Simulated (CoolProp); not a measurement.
R1234ze(E) at 332.53 K and 0.8 MPa is throttled through a valve to 0.0559 MPa with no heat exchange. Each further row changes one setting.

Model: reference Helmholtz-energy equation of state, Thol 2016, in CoolProp.

| case | temperature change (K) | final density (kg/m³) |
|---|---|---|
| as stated | -12.3 | 2.42 |
| outlet pressure 0.0168 MPa | -12.9 | 0.723 |
| outlet pressure 0.0727 MPa | -12.0 | 3.15 |
